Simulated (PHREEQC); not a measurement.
Part of a PHREEQC output (ion-association model, phreeqc.dat) (species under 1e-09 mol/kgw left out):

```
Initial solution 1.

-----------------------------Solution composition------------------------------

	Elements           Molality       Moles

	Cl                2.410e-01   2.410e-01
	Cu(2)             9.600e-02   9.600e-02
	K                 2.100e-03   2.100e-03
	N(5)              2.100e-03   2.100e-03
	Na                4.900e-02   4.900e-02

----------------------------Description of solution----------------------------

                                       pH  =   4.296      Charge balance
                                       pe  =   4.000
    Specific Conductance (µS/cm,  25°C)  = 20385
                        Density (g/cm³)  =   1.02386
                               Volume (L)  =   0.99231
                        Activity of water  =   0.994
                 Ionic strength (mol/kgw)  =   3.101e-01
                       Mass of water (kg)  =   1.000e+00
                 Total alkalinity (eq/kg)  =  -4.588e-17
                       Temperature (°C)  =  25.00
                           Pressure (atm)  = 300.00
                  Electrical balance (eq)  =   8.934e-16
 Percent error, 100*(Cat-|An|)/(Cat+|An|)  =   0.00
                               Iterations  =   9
                                  Total H  = 1.110126e+02
                                  Total O  = 5.551258e+01

----------------------------Distribution of species----------------------------

                                               Log       Log       Log    mole V
   Species          Molality    Activity  Molality  Activity     Gamma  cm³/mol

   H+              6.457e-05   5.061e-05    -4.190    -4.296    -0.106      0.00
   H2O             5.551e+01   9.936e-01     1.744    -0.003     0.000     17.83
Cl            2.410e-01
   Cl-             2.262e-01   1.554e-01    -0.646    -0.809    -0.163     18.70
   CuCl+           1.354e-02   9.329e-03    -1.868    -2.030    -0.162      1.30
   CuCl2           6.336e-04   6.805e-04    -3.198    -3.167     0.031     31.02
   CuCl3-          9.998e-07   6.890e-07    -6.000    -6.162    -0.162     (0)
   CuCl4-2         2.594e-09   6.744e-10    -8.586    -9.171    -0.585     (0)
Cu(2)         9.600e-02
   Cu+2            8.176e-02   2.391e-02    -1.087    -1.621    -0.534    -23.08
   CuCl+           1.354e-02   9.329e-03    -1.868    -2.030    -0.162      1.30
   CuCl2           6.336e-04   6.805e-04    -3.198    -3.167     0.031     31.02
   Cu2(OH)2+2      2.888e-05   8.480e-06    -4.539    -5.072    -0.532     (0)
   CuOH+           6.388e-06   4.402e-06    -5.195    -5.356    -0.162     (0)
   CuCl3-          9.998e-07   6.890e-07    -6.000    -6.162    -0.162     (0)
   Cu(OH)2         2.091e-07   2.245e-07    -6.680    -6.649     0.031     (0)
   CuCl4-2         2.594e-09   6.744e-10    -8.586    -9.171    -0.585     (0)
K             2.100e-03
   K+              2.100e-03   1.433e-03    -2.678    -2.844    -0.166     10.32
N(5)          2.100e-03
   NO3-            2.100e-03   1.385e-03    -2.678    -2.859    -0.181     29.63
Na            4.900e-02
   Na+             4.900e-02   3.591e-02    -1.310    -1.445    -0.135      0.07

------------------------------Saturation indices-------------------------------

  Phase               SI** log IAP   log K(298 K, 300 atm)

  H2(g)           -16.64    -19.89   -3.25  H2
  H2O(g)           -1.41     -0.00    1.41  H2O
  Halite           -3.87     -2.25    1.61  NaCl
  O2(g)           -49.82    -52.87   -3.05  O2
  Sylvite          -4.60     -3.65    0.95  KCl

**For a gas, SI = log10(fugacity). Fugacity = pressure * phi / 1 atm.
  For ideal gases, phi = 1.
```

**Question.** What share of the Cl does its main species hold, and what mean charge does dissolved Cl carry?

**Answer.** Cl- holds 94 % of the Cl; over all its species the charge per Cl is -0.88.

No solid was allowed to form. Complexes and solids missing from the database can't appear. Under pressure, the constants of complexes without a molar volume in the database are unreliable. Rows of some solids may be left out of the saturation table. The pe isn't typed and stays at its default of 4, so the indices of metals, sulfur and redox gases mean little. The printed conductance leaves out ions that have no diffusion coefficient in the database. Solids without a molar volume get a wrong pressure term in the table.
